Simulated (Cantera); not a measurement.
## Counterflow diffusion flame

A counterflow diffusion flame at 1.01 bar, nozzles 20 mm apart: fuel side 100 % C₂H₆ at 500 K, oxidiser side 23.0 % O₂, 77.0 % N₂ at 548 K, fuel mass flux 1 times the oxidiser's; mixture-averaged transport, no radiation.

Cantera simulation using GRI-Mech 3.0 (53 species, 325 reactions); the numbers are that mechanism's predictions, not measurements. GRI-Mech 3.0 has no aromatics or soot, which form on the fuel side of real flames. The maximum strain rate includes the flame's own expansion and is several times the mean.

```tsv
oxidiser flux (kg/m²/s)	max strain (1/s)	mean strain (1/s)	T max (K)	peak x OH	peak x H	peak x NO	peak x CO	peak x C₂H₂
0.25	229	36.5	2217	0.0107	0.00552	0.000383	0.0796	0.0487
0.36	319	52.5	2192	0.0107	0.00592	0.000352	0.0787	0.0469
0.51	438	74.4	2170	0.0106	0.00630	0.000324	0.0779	0.0451
0.73	607	107	2149	0.0106	0.00671	0.000296	0.0772	0.0431
1	809	146	2132	0.0105	0.00707	0.000271	0.0767	0.0415
1.5	1170	219	2106	0.0102	0.00744	0.000233	0.0762	0.0389
2.1	1580	306	2081	0.00988	0.00768	0.000198	0.0759	0.0365
```
x: mole fraction; the columns are a selection and need not sum to one.
